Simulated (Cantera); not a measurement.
A closed system holds: 1 mol acetone, 1.6 mol NH₃, equilibrated at 2075 °C and 65.0 bar.

These are equilibrium values from Cantera (NASA tables, ideal gas, pure condensed phases), not measurements of a reactor. Candidate condensed phases: C, C₆H₆, C₇H₈, C₈H₁₈, H₂O; 136 gas species. The feed counts by its element totals alone. The ideal-gas law is rough above about 30 bar. The numbers say what is thermodynamically allowed, not how fast it happens.

Base state: H₂ 0.728, CO 0.140, N₂ 0.105, HCN 0.0130, CH₄ 0.00674, C₂H₂ (acetylene) 0.00398, H 0.00131, HNC 0.00127 (mole fractions); condensed: C(graphite).

Q: What changes in the equilibrium state with this change: NH₃ from 1.6 to 0.67 mol?

A: 
```tsv
species	before	after
H₂	0.728	0.730
CO	0.140	0.188
N₂	0.105	0.0578
HCN	0.0130	0.00970
CO₂	8.00e-6	1.45e-5
H₂O	0.000240	0.000325
HNC	0.00127	0.000943
NH₃	0.000161	0.000120
CH₃CN	5.16e-5	3.85e-5
C(graphite), mol	1.79	1.86
```

Q: What changes in the equilibrium state with this change: pressure from 65.0 bar to 32.0 mbar?

A: 
```
species             before    after
----------------  --------  -------
H₂                   0.728    0.689
CO                   0.140    0.135
N₂                   0.105    0.101
H                  0.00131   0.0573
CH₄                0.00674  2.97e-6
HCN                 0.0130   0.0125
C₂H₄              0.000243  1.07e-7
CH₃CN              5.16e-5  2.30e-8
NH₃               0.000161  7.15e-8
H₂O               0.000240  1.08e-7
CH₃               0.000225  4.59e-6
C(graphite), mol      1.79     1.84
```

Q: What changes in the equilibrium state with this change: acetone replaced by C₃H₈?

A: 
| species | before | after |
|---|---|---|
| H₂ | 0.728 | 0.864 |
| N₂ | 0.105 | 0.104 |
| HCN | 0.0130 | 0.0142 |
| CO | 0.140 | 0 |
| CH₄ | 0.00674 | 0.00947 |
| H₂O | 0.000240 | 0 |
| C₂H₄ | 0.000243 | 0.000342 |
| C(graphite), mol | 1.79 | 2.75 |
